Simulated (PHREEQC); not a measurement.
Part of a PHREEQC output (ion-association model, wateq4f.dat) (species under 1e-09 mol/kgw left out):

```
Initial solution 1.

-----------------------------Solution composition------------------------------

	Elements           Molality       Moles

	Cl                9.700e-03   9.700e-03
	Na                1.100e-01   1.100e-01
	S(6)              2.650e-01   2.650e-01
	Zn                2.100e-01   2.100e-01

----------------------------Description of solution----------------------------

                                       pH  =   2.661      Charge balance
                                       pe  =   4.000
                        Activity of water  =   0.993
                 Ionic strength (mol/kgw)  =   4.883e-01
                       Mass of water (kg)  =   1.000e+00
                 Total alkalinity (eq/kg)  =  -9.700e-03
                       Temperature (°C)  =  35.00
                  Electrical balance (eq)  =   8.185e-11
 Percent error, 100*(Cat-|An|)/(Cat+|An|)  =   0.00
                               Iterations  =  14
                                  Total H  = 1.110221e+02
                                  Total O  = 5.656622e+01

----------------------------Distribution of species----------------------------

                                               Log       Log       Log    mole V
   Species          Molality    Activity  Molality  Activity     Gamma  cm³/mol

   H+              2.865e-03   2.183e-03    -2.543    -2.661    -0.118      0.00
   H2O             5.551e+01   9.928e-01     1.744    -0.003     0.000     18.12
Cl            9.700e-03
   Cl-             8.923e-03   5.716e-03    -2.050    -2.243    -0.193     (0)
   ZnCl+           7.716e-04   4.997e-04    -3.113    -3.301    -0.189     (0)
   ZnCl2           2.779e-06   3.109e-06    -5.556    -5.507     0.049     (0)
   ZnCl3-          3.263e-08   2.113e-08    -7.486    -7.675    -0.189     (0)
   ZnOHCl          1.630e-09   1.824e-09    -8.788    -8.739     0.049     (0)
Na            1.100e-01
   Na+             1.007e-01   7.092e-02    -0.997    -1.149    -0.152     (0)
   NaSO4-          9.340e-03   6.439e-03    -2.030    -2.191    -0.162     (0)
S(6)          2.650e-01
   SO4-2           8.411e-02   1.704e-02    -1.075    -1.769    -0.693     (0)
   ZnSO4           8.151e-02   9.121e-02    -1.089    -1.040     0.049     (0)
   Zn(SO4)2-2      4.160e-02   1.172e-02    -1.381    -1.931    -0.550     (0)
   NaSO4-          9.340e-03   6.439e-03    -2.030    -2.191    -0.162     (0)
   HSO4-           6.835e-03   4.537e-03    -2.165    -2.343    -0.178     (0)
Zn            2.100e-01
   Zn+2            8.611e-02   2.120e-02    -1.065    -1.674    -0.609     (0)
   ZnSO4           8.151e-02   9.121e-02    -1.089    -1.040     0.049     (0)
   Zn(SO4)2-2      4.160e-02   1.172e-02    -1.381    -1.931    -0.550     (0)
   ZnCl+           7.716e-04   4.997e-04    -3.113    -3.301    -0.189     (0)
   ZnCl2           2.779e-06   3.109e-06    -5.556    -5.507     0.049     (0)
   ZnCl3-          3.263e-08   2.113e-08    -7.486    -7.675    -0.189     (0)
   ZnOH+           3.022e-08   2.202e-08    -7.520    -7.657    -0.138     (0)
   ZnOHCl          1.630e-09   1.824e-09    -8.788    -8.739     0.049     (0)

------------------------------Saturation indices-------------------------------

  Phase               SI** log IAP   log K(308 K,   1 atm)

  Bianchite        -1.69     -3.46   -1.77  ZnSO4:6H2O
  Goslarite        -1.58     -3.46   -1.88  ZnSO4:7H2O
  H2(g)           -13.32    -16.51   -3.19  H2
  H2O(g)           -1.26     -0.00    1.26  H2O
  Halite           -5.00     -3.39    1.60  NaCl
  Mirabilite       -3.44     -4.10   -0.66  Na2SO4:10H2O
  O2(g)           -53.28    -56.24   -2.96  O2
  Thenardite       -3.87     -4.07   -0.19  Na2SO4
  Zincite(c)       -6.98      3.64   10.62  ZnO
  Zincosite        -6.00     -3.44    2.55  ZnSO4
  Zn(OH)2-a        -8.81      3.64   12.45  Zn(OH)2
  Zn(OH)2-b        -8.11      3.64   11.75  Zn(OH)2
  Zn(OH)2-c        -8.56      3.64   12.20  Zn(OH)2
  Zn(OH)2-e        -7.86      3.64   11.50  Zn(OH)2
  Zn(OH)2-g        -8.07      3.64   11.71  Zn(OH)2
  Zn2(OH)2SO4      -7.30      0.20    7.50  Zn2(OH)2SO4
  Zn2(OH)3Cl      -12.82      2.38   15.20  Zn2(OH)3Cl
  Zn3O(SO4)2      -20.78     -3.24   17.55  ZnO:2ZnSO4
  Zn4(OH)6SO4     -20.92      7.48   28.40  Zn4(OH)6SO4
  Zn5(OH)8Cl2     -30.09      8.41   38.50  Zn5(OH)8Cl2
  ZnCl2           -12.77     -6.16    6.61  ZnCl2
  ZnMetal         -34.56     -9.67   24.88  Zn
  ZnO(a)           -7.67      3.64   11.31  ZnO
  ZnSO4:H2O        -2.62     -3.45   -0.82  ZnSO4:H2O

**For a gas, SI = log10(fugacity). Fugacity = pressure * phi / 1 atm.
  For ideal gases, phi = 1.
```

**Question.** What share of the Zn does its main species hold, and what mean charge does dissolved Zn carry?

**Answer.** Zn+2 holds 41 % of the Zn; over all its species the charge per Zn is 0.43.

Precipitation was switched off in this run. Species that the database lacks are ignored. Rows of some solids may be left out of the saturation table. The pe isn't typed and stays at its default of 4, so the indices of metals, sulfur and redox gases mean little. Solids whose constants lack an enthalpy keep their 25 °C log K in the table.
